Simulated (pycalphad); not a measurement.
An equivalent pycalphad script:

```python
from pycalphad import Database, equilibrium, calculate, variables as v
import numpy as np
db = Database('COST507.tdb')
comps = ['MG', 'SI', 'CU', 'VA']
phases = ['BCC_A2', 'CU19SI6_ETA', 'CU33SI7_DELTA', 'CU4SI_EPSILON', 'CU56SI11_GAMMA', 'CUMG2', 'CUMGSI_SIGMA', 'CUMGSI_TAU', 'DIAMOND_A4', 'FCC_A1', 'HCP_A3', 'LAVES_C15', 'LIQUID', 'MG2SI']
eq = equilibrium(db, comps, phases, {v.X('SI'): 0.0109, v.X('CU'): 0.0558, v.T: np.arange(1650, 349, -50), v.P: 101325, v.N: 1}, output=['HM', 'SM'])
```

Computed with pycalphad from the COST 507 light-alloy database (1999), at 1 atm. No gas phase is included, though pure Mg would boil below 1377 °C. These are 1990s assessments: newer ones move some temperatures and phases. Phase fractions are per mole of atoms. Diffusion is slow at the low end, where real alloys seldom reach equilibrium.

Results at three of the temperatures:

```
T = 1450.00 K, P = 101325 Pa, N = 1 mol of atoms
G = -88651 J/mol, H = 42501 J/mol, S = 90.45 J/(mol K)  (SER reference)
chemical potentials (J/mol): Mg -85168, Si -145391, Cu -135831
phase             fraction      x(Mg)      x(Si)      x(Cu)
LIQUID              1.0000     0.9333     0.0109     0.0558
```

```
T = 1250.00 K, P = 101325 Pa, N = 1 mol of atoms
G = -71054 J/mol, H = 35691 J/mol, S = 85.40 J/(mol K)  (SER reference)
chemical potentials (J/mol): Mg -67804, Si -123464, Cu -115184
phase             fraction      x(Mg)      x(Si)      x(Cu)
LIQUID              1.0000     0.9333     0.0109     0.0558
```

```
T = 650.00 K, P = 101325 Pa, N = 1 mol of atoms
G = -27355 J/mol, H = 7098 J/mol, S = 53.00 J/(mol K)  (SER reference)
chemical potentials (J/mol): Mg -25275, Si -74774, Cu -52882
phase             fraction      x(Mg)      x(Si)      x(Cu)
HCP_A3              0.8002     0.9999   8.08e-08   0.000122
CUMG2               0.1671     0.6667       none     0.3333
MG2SI               0.0327     0.6667     0.3333       none
```

Changes of the phase set, refined by bisection:

```tsv
T (°C)	phases above	phases below
596.9	liquid	hcp + liquid
564.7	hcp + liquid	hcp + liquid + MG2SI
478.4	hcp + liquid + MG2SI	CUMG2 + hcp + MG2SI
```

Database names, with the compositions (at.%) that they take in these runs: MG2SI: Mg 67 Si 33; CUMG2: Mg 67 Cu 33. HCP_A3 is hcp. An entry "none" or "no" means that the model of the phase leaves that element out.
